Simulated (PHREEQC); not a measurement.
PHREEQC input (ion-association model, phreeqc.dat):

```
SOLUTION 1
  temp 20
  units mol/kgw
  pH 7 charge
  S(6) 0.0038
  Cu(2) 0.0038
  N(5) 0.075
  Cl 0.00045
  Fe(3) 0.00015
  Br 0.12
  Sr 0.06
END
```

Output (species under 1e-12 mol/kgw left out):

```
Initial solution 1.

-----------------------------Solution composition------------------------------

	Elements           Molality       Moles

	Br                1.200e-01   1.200e-01
	Cl                4.500e-04   4.500e-04
	Cu(2)             3.800e-03   3.800e-03
	Fe(3)             1.500e-04   1.500e-04
	N(5)              7.500e-02   7.500e-02
	S(6)              3.800e-03   3.800e-03
	Sr                6.000e-02   6.000e-02

----------------------------Description of solution----------------------------

                                       pH  =   1.239      Charge balance
                                       pe  =   4.000
    Specific Conductance (µS/cm,  20°C)  = 31424
                        Density (g/cm³)  =   1.01411
                               Volume (L)  =   1.00600
                        Activity of water  =   0.994
                 Ionic strength (mol/kgw)  =   2.635e-01
                       Mass of water (kg)  =   1.000e+00
                 Total alkalinity (eq/kg)  =  -7.530e-02
                       Temperature (°C)  =  20.00
                  Electrical balance (eq)  =   6.676e-14
 Percent error, 100*(Cat-|An|)/(Cat+|An|)  =   0.00
                               Iterations  =  14
                                  Total H  = 1.110874e+02
                                  Total O  = 5.574642e+01

----------------------------Distribution of species----------------------------

                                               Log       Log       Log    mole V
   Species          Molality    Activity  Molality  Activity     Gamma  cm³/mol

   H+              7.315e-02   5.767e-02    -1.136    -1.239    -0.103      0.00
   H2O             5.551e+01   9.943e-01     1.744    -0.002     0.000     18.05
Br            1.200e-01
   Br-             1.200e-01   8.066e-02    -0.921    -1.093    -0.173     24.72
Cl            4.500e-04
   Cl-             4.486e-04   3.127e-04    -3.348    -3.505    -0.157     18.34
   CuCl+           1.068e-06   7.469e-07    -5.972    -6.127    -0.155      2.60
   FeCl+2          3.181e-07   8.680e-08    -6.497    -7.061    -0.564     (0)
   FeCl2+          1.971e-10   1.425e-10    -9.705    -9.846    -0.141     (0)
   CuCl2           1.117e-10   1.187e-10    -9.952    -9.925     0.026     24.79
Cu(2)         3.800e-03
   Cu+2            3.742e-03   1.138e-03    -2.427    -2.944    -0.517    -25.67
   CuSO4           5.697e-05   6.054e-05    -4.244    -4.218     0.026     12.42
   CuCl+           1.068e-06   7.469e-07    -5.972    -6.127    -0.155      2.60
   CuOH+           2.806e-10   1.963e-10    -9.552    -9.707    -0.155     (0)
   CuCl2           1.117e-10   1.187e-10    -9.952    -9.925     0.026     24.79
Fe(3)         1.500e-04
   Fe+3            9.180e-05   1.080e-05    -4.037    -4.967    -0.929     (0)
   FeSO4+          3.949e-05   2.854e-05    -4.403    -4.545    -0.141     (0)
   FeHSO4+2        1.489e-05   4.433e-06    -4.827    -5.353    -0.526     (0)
   FeOH+2          3.266e-06   8.911e-07    -5.486    -6.050    -0.564     (0)
   FeCl+2          3.181e-07   8.680e-08    -6.497    -7.061    -0.564     (0)
   Fe(SO4)2-       2.236e-07   1.651e-07    -6.651    -6.782    -0.132     (0)
   Fe(OH)2+        5.739e-09   4.195e-09    -8.241    -8.377    -0.136     (0)
   Fe2(OH)2+4      3.360e-09   2.637e-11    -8.474   -10.579    -2.105     (0)
   FeCl2+          1.971e-10   1.425e-10    -9.705    -9.846    -0.141     (0)
N(5)          7.500e-02
   NO3-            7.500e-02   5.041e-02    -1.125    -1.297    -0.173     29.45
S(6)          3.800e-03
   HSO4-           1.840e-03   1.359e-03    -2.735    -2.867    -0.132     40.32
   SO4-2           1.013e-03   2.698e-04    -2.994    -3.569    -0.575     15.53
   SrSO4           8.349e-04   8.871e-04    -3.078    -3.052     0.026     24.04
   CuSO4           5.697e-05   6.054e-05    -4.244    -4.218     0.026     12.42
   FeSO4+          3.949e-05   2.854e-05    -4.403    -4.545    -0.141     (0)
   FeHSO4+2        1.489e-05   4.433e-06    -4.827    -5.353    -0.526     (0)
   Fe(SO4)2-       2.236e-07   1.651e-07    -6.651    -6.782    -0.132     (0)
Sr            6.000e-02
   Sr+2            5.917e-02   1.790e-02    -1.228    -1.747    -0.519    -16.79
   SrSO4           8.349e-04   8.871e-04    -3.078    -3.052     0.026     24.04

------------------------------Saturation indices-------------------------------

  Phase               SI** log IAP   log K(293 K,   1 atm)

  Celestite         1.32     -5.32   -6.63  SrSO4
  Fe(OH)3(a)       -6.15     -1.26    4.89  Fe(OH)3
  Goethite         -0.44     -1.25   -0.82  FeOOH
  H2(g)           -10.52    -13.61   -3.09  H2
  H2O(g)           -1.64     -0.00    1.63  H2O
  Hematite          1.12     -2.51   -3.62  Fe2O3
  O2(g)           -63.96    -66.81   -2.85  O2

**For a gas, SI = log10(fugacity). Fugacity = pressure * phi / 1 atm.
  For ideal gases, phi = 1.
```

Precipitation was switched off in this run. Examples of supersaturated solids here: Celestite, Hematite (slow to form). Others may be too. Complexes and solids missing from the database can't appear. Rows of some solids may be left out of the saturation table. The pe isn't typed and stays at its default of 4, so the indices of metals, sulfur and redox gases mean little.
